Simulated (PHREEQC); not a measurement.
Part of a PHREEQC output (ion-association model, phreeqc.dat) (species under 1e-09 mol/kgw left out):

```
Initial solution 1.

-----------------------------Solution composition------------------------------

	Elements           Molality       Moles

	C(4)              2.409e-01   2.409e-01
	K                 4.800e-01   4.800e-01

----------------------------Description of solution----------------------------

                                       pH  =  11.448      Charge balance
                                       pe  =   4.000
    Specific Conductance (µS/cm,  23°C)  = 37986
                        Density (g/cm³)  =   1.02636
                               Volume (L)  =   1.00676
                        Activity of water  =   0.988
                 Ionic strength (mol/kgw)  =   7.152e-01
                       Mass of water (kg)  =   1.000e+00
                 Total alkalinity (eq/kg)  =   4.800e-01
                       Total CO2 (mol/kg)  =   2.409e-01
                       Temperature (°C)  =  23.00
                  Electrical balance (eq)  =   1.532e-13
 Percent error, 100*(Cat-|An|)/(Cat+|An|)  =   0.00
                               Iterations  =   9
                                  Total H  = 1.110221e+02
                                  Total O  = 5.623274e+01

----------------------------Distribution of species----------------------------

                                               Log       Log       Log    mole V
   Species          Molality    Activity  Molality  Activity     Gamma  cm³/mol

   OH-             3.974e-03   2.405e-03    -2.401    -2.619    -0.218     -2.65
   H2O             5.551e+01   9.877e-01     1.744    -0.005     0.000     18.06
C(4)          2.409e-01
   CO3-2           2.352e-01   4.822e-02    -0.629    -1.317    -0.688     -2.00
   HCO3-           5.674e-03   3.818e-03    -2.246    -2.418    -0.172     26.97
   CO2             2.695e-08   3.178e-08    -7.569    -7.498     0.072     34.33
K             4.800e-01
   K+              4.800e-01   2.978e-01    -0.319    -0.526    -0.207      9.62

------------------------------Saturation indices-------------------------------

  Phase               SI** log IAP   log K(296 K,   1 atm)

  CO2(g)           -6.05     -7.50   -1.44  CO2
  H2(g)           -30.94    -34.04   -3.10  H2
  H2O(g)           -1.56     -0.01    1.55  H2O
  O2(g)           -22.09    -24.97   -2.88  O2

**For a gas, SI = log10(fugacity). Fugacity = pressure * phi / 1 atm.
  For ideal gases, phi = 1.
```

Task: What share of the C does its main species hold, and what mean charge does dissolved C carry?

Result: CO3-2 holds 98 % of the C; over all its species the charge per C is -1.98.

No solid was allowed to form. The ionic strength is past about 0.7 mol/kgw, beyond the range of this activity model, so the values are rough. Rows of some solids may be left out of the saturation table. The pe isn't typed and stays at its default of 4, so the indices of metals, sulfur and redox gases mean little.
